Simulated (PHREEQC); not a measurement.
TMAH is added in steps, without added water, to 1 kg of water holding 0.0029 mol NH4HF2, 0.0047 mol H2SiF6 and 0.038 mol H2SO4, at 25 °C. Oxygen alone is held at its pressure in air (log pO2 = -0.68). No CO2 enters from the air. Precipitation was switched off in this run.

Base run: PHREEQC, ion-association model, wateq4f.dat. Each further column changes one thing. The table gives H3SiO4- (mol/kgw).

```json
[
 {"TMAH added (mol)": "0", "base": "1.00e-12", "temperature from 25 to 85 °C": "7.31e-11", "temperature from 25 to 45 °C": "[?]", "H2SO4 left out": "[?]", "solids may form": "4.19e-13"},
 {"TMAH added (mol)": "0.014", "base": "1.03e-12", "temperature from 25 to 85 °C": "9.38e-11", "temperature from 25 to 45 °C": "[?]", "H2SO4 left out": "1.76e-9", "solids may form": "[?]"},
 {"TMAH added (mol)": "0.028", "base": "1.03e-12", "temperature from 25 to 85 °C": "1.29e-10", "temperature from 25 to 45 °C": "9.01e-12", "H2SO4 left out": "1.71e-7", "solids may form": "7.22e-13"},
 {"TMAH added (mol)": "0.049", "base": "9.53e-13", "temperature from 25 to 85 °C": "2.45e-10", "temperature from 25 to 45 °C": "1.19e-11", "H2SO4 left out": "[?]", "solids may form": "9.53e-13"},
 {"TMAH added (mol)": "0.063", "base": "8.30e-13", "temperature from 25 to 85 °C": "4.34e-10", "temperature from 25 to 45 °C": "1.52e-11", "H2SO4 left out": "0.00381", "solids may form": "8.30e-13"},
 {"TMAH added (mol)": "0.077", "base": "9.35e-13", "temperature from 25 to 85 °C": "1.16e-9", "temperature from 25 to 45 °C": "2.69e-11", "H2SO4 left out": "0.00342", "solids may form": "9.35e-13"},
 {"TMAH added (mol)": "0.091", "base": "3.61e-9", "temperature from 25 to 85 °C": "1.93e-8", "temperature from 25 to 45 °C": "5.92e-9", "H2SO4 left out": "[?]", "solids may form": "2.67e-10"},
 {"TMAH added (mol)": "0.112", "base": "0.00272", "temperature from 25 to 85 °C": "[?]", "temperature from 25 to 45 °C": "0.00243", "H2SO4 left out": "0.00269", "solids may form": "0.00126"},
 {"TMAH added (mol)": "0.126", "base": "0.00417", "temperature from 25 to 85 °C": "0.00423", "temperature from 25 to 45 °C": "0.00422", "H2SO4 left out": "0.00246", "solids may form": "0.00417"},
 {"TMAH added (mol)": "0.14", "base": "0.00369", "temperature from 25 to 85 °C": "0.00402", "temperature from 25 to 45 °C": "0.00382", "H2SO4 left out": "0.00227", "solids may form": "0.00369"}
]
```

Problem. Some entries are withheld; supply them.

Solution. 
- 0, temperature from 25 to 45 °C: 6.78e-12
- 0, H2SO4 left out: 1.08e-12
- 0.014, temperature from 25 to 45 °C: 7.73e-12
- 0.014, solids may form: 5.36e-13
- 0.049, H2SO4 left out: 0.00426
- 0.091, H2SO4 left out: 0.00309
- 0.112, temperature from 25 to 85 °C: 0.00194

In at least one series the solution becomes supersaturated in solids that the run did not let form, among them Quartz. (CH3)4N+ isn't in the database: it is added as a free cation with an ion size of 4 Å. SiF6-2 is the database's only silicon fluoride. Away from 25 °C the constants follow the database's enthalpies or fits; those with neither stay at their 25 °C values. Solids allowed in the column 'solids may form': Quartz.
